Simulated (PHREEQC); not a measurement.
Part of a PHREEQC output (ion-association model, phreeqc.dat) (species under 1e-09 mol/kgw left out):

```
Initial solution 1.

-----------------------------Solution composition------------------------------

	Elements           Molality       Moles

	Cl                1.000e-03   1.000e-03
	Na                1.600e-02   1.600e-02
	P                 1.600e-02   1.600e-02

----------------------------Description of solution----------------------------

                                       pH  =   3.441      Charge balance
                                       pe  =   4.000
    Specific Conductance (µS/cm,  10°C)  = 939
                        Density (g/cm³)  =   1.00114
                               Volume (L)  =   1.00082
                        Activity of water  =   0.999
                 Ionic strength (mol/kgw)  =   1.641e-02
                       Mass of water (kg)  =   1.000e+00
                 Total alkalinity (eq/kg)  =  -1.000e-03
                       Temperature (°C)  =   9.90
                  Electrical balance (eq)  =   2.849e-12
 Percent error, 100*(Cat-|An|)/(Cat+|An|)  =   0.00
                               Iterations  =  11
                                  Total H  = 1.110454e+02
                                  Total O  = 5.557022e+01

----------------------------Distribution of species----------------------------

                                               Log       Log       Log    mole V
   Species          Molality    Activity  Molality  Activity     Gamma  cm³/mol

   H+              4.031e-04   3.623e-04    -3.395    -3.441    -0.046      0.00
   H2O             5.551e+01   9.994e-01     1.744    -0.000     0.000     18.02
Cl            1.000e-03
   Cl-             1.000e-03   8.809e-04    -3.000    -3.055    -0.055     17.44
Na            1.600e-02
   Na+             1.600e-02   1.416e-02    -1.796    -1.849    -0.053     -2.35
   NaHPO4-         6.662e-08   5.910e-08    -7.176    -7.228    -0.052     34.83
P             1.600e-02
   H2PO4-          1.540e-02   1.366e-02    -1.813    -1.865    -0.052     33.61
   H3PO4           6.004e-04   6.027e-04    -3.222    -3.220     0.002     46.37
   HPO4-2          3.480e-06   2.141e-06    -5.458    -5.669    -0.211      7.33
   NaHPO4-         6.662e-08   5.910e-08    -7.176    -7.228    -0.052     34.83

------------------------------Saturation indices-------------------------------

  Phase               SI** log IAP   log K(283 K,   1 atm)

  H2(g)           -14.91    -17.96   -3.05  H2
  H2O(g)           -1.91     -0.00    1.91  H2O
  Halite           -6.46     -4.90    1.56  NaCl
  O2(g)           -58.82    -61.59   -2.76  O2

**For a gas, SI = log10(fugacity). Fugacity = pressure * phi / 1 atm.
  For ideal gases, phi = 1.
```

### Question
What share of the P does its main species hold, and what mean charge does dissolved P carry?

### Answer
H2PO4- holds 96 % of the P; over all its species the charge per P is -0.96.

Precipitation was switched off in this run. At this temperature some constants are extrapolated from 25 °C, and those without enthalpy data are left unchanged. Rows of some solids may be left out of the saturation table. The pe isn't typed and stays at its default of 4, so the indices of metals, sulfur and redox gases mean little. Solids whose constants lack an enthalpy keep their 25 °C log K in the table.
